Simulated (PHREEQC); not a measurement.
Consider water at 75 °C with 0.022 mol/kgw AgF and 0.011 mol/kgw NaCl. It is in equilibrium with CO2 at log p = -3.4 (atm). Otherwise closed; pH follows from the charge balance.

Equilibrium calculation in PHREEQC: ion-association model, wateq4f.dat.

### Question
Give the saturation index SI = log(IAP/K) of Ag2O (Ag2O), Cerargyrite (AgCl), Ag2CO3 (Ag2CO3), before anything precipitates. Which could form?

### Answer
Ag2O -2.04; Cerargyrite +3.06; Ag2CO3 -2.21. Supersaturated: Cerargyrite. (pH 6.70.)

At this temperature some constants are extrapolated from 25 °C, and those without enthalpy data are left unchanged.
